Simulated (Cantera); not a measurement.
Carbon deposition, reforming and gasification: C2H4 + O2 + N2

Charge: 1 mol C2H4, 0.78 mol O2, a varied amount of N2, held at 0.00180 bar.

Method: chemical equilibrium by Gibbs-energy minimisation in Cantera with the NASA 1993 tables (ideal gas, pure condensed phases). Candidate condensed phases: C, C6H6, C7H8, C8H18, H2O; 136 gas species. Equilibrium is a limit: real reactors are often held back by kinetics, nucleation or transport.

Question: Map the stable condensed phases over T = 2323, 2373, 2423, 2473, 2523, 2573, 2623, 2673, 2723, 2773, 2823, 2873, 2923, 2973 K and n(N2) in mol = 1.1, 4.3, 7.5, 11, 14, 17, 20, 23.

Answer: 
```
T in K \ n(N2) in mol
         1.1 4.3 7.5  11  14  17  20  23
   2973    A   A   A   A   A   A   A   A
   2923    A   A   A   A   A   A   A   A
   2873    A   A   A   A   A   A   A   A
   2823    A   A   A   A   A   A   A   A
   2773    A   A   A   A   A   A   A   A
   2723    B   A   A   A   A   A   A   A
   2673    B   B   A   A   A   A   A   A
   2623    B   B   B   A   A   A   A   A
   2573    B   B   B   B   B   A   A   A
   2523    B   B   B   B   B   B   B   B
   2473    B   B   B   B   B   B   B   B
   2423    B   B   B   B   B   B   B   B
   2373    B   B   B   B   B   B   B   B
   2323    B   B   B   B   B   B   B   B
```
A: gas only; B: C.
